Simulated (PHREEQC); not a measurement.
PHREEQC input (ion-association model, phreeqc.dat):

```
SOLUTION 1
  temp 50
  units mmol/kgw
  pH 7 charge
  Na 1.1
  P 17
  K 51
END
```

Output (species under 1e-08 mol/kgw left out):

```
Initial solution 1.

-----------------------------Solution composition------------------------------

	Elements           Molality       Moles

	K                 5.100e-02   5.100e-02
	Na                1.100e-03   1.100e-03
	P                 1.700e-02   1.700e-02

----------------------------Description of solution----------------------------

                                       pH  =  11.253      Charge balance
                                       pe  =   4.000
    Specific Conductance (µS/cm,  50°C)  = 11030
                        Density (g/cm³)  =   0.99144
                               Volume (L)  =   1.01253
                        Activity of water  =   0.999
                 Ionic strength (mol/kgw)  =   7.901e-02
                       Mass of water (kg)  =   1.000e+00
                 Total alkalinity (eq/kg)  =   3.510e-02
                       Temperature (°C)  =  50.00
                  Electrical balance (eq)  =  -4.388e-11
 Percent error, 100*(Cat-|An|)/(Cat+|An|)  =  -0.00
                               Iterations  =   9
                                  Total H  = 1.110368e+02
                                  Total O  = 5.558693e+01

----------------------------Distribution of species----------------------------

                                               Log       Log       Log    mole V
   Species          Molality    Activity  Molality  Activity     Gamma  cm³/mol

   OH-             1.272e-02   9.798e-03    -1.896    -2.009    -0.113     -3.41
   H2O             5.551e+01   9.986e-01     1.744    -0.001     0.000     18.23
K             5.100e-02
   K+              5.058e-02   3.908e-02    -1.296    -1.408    -0.112      9.82
   KHPO4-          4.179e-04   3.320e-04    -3.379    -3.479    -0.100     37.07
Na            1.100e-03
   Na+             1.091e-03   8.619e-04    -2.962    -3.065    -0.102     -0.20
   NaHPO4-         9.215e-06   7.322e-06    -5.035    -5.135    -0.100     40.56
P             1.700e-02
   HPO4-2          1.119e-02   4.357e-03    -1.951    -2.361    -0.410      6.62
   PO4-3           5.384e-03   5.583e-04    -2.269    -3.253    -0.984    -23.45
   KHPO4-          4.179e-04   3.320e-04    -3.379    -3.479    -0.100     37.07
   NaHPO4-         9.215e-06   7.322e-06    -5.035    -5.135    -0.100     40.56
   H2PO4-          4.329e-07   3.440e-07    -6.364    -6.463    -0.100     32.94

------------------------------Saturation indices-------------------------------

  Phase               SI** log IAP   log K(323 K,   1 atm)

  H2(g)           -30.62    -33.76   -3.14  H2
  H2O(g)           -0.92     -0.00    0.92  H2O
  O2(g)           -14.39    -17.42   -3.03  O2

**For a gas, SI = log10(fugacity). Fugacity = pressure * phi / 1 atm.
  For ideal gases, phi = 1.
```

Precipitation was switched off in this run. Away from 25 °C the constants follow the database's enthalpies or fits; those with neither stay at their 25 °C values. Rows of some solids may be left out of the saturation table. The pe isn't typed and stays at its default of 4, so the indices of metals, sulfur and redox gases mean little. Solids whose constants lack an enthalpy keep their 25 °C log K in the table.
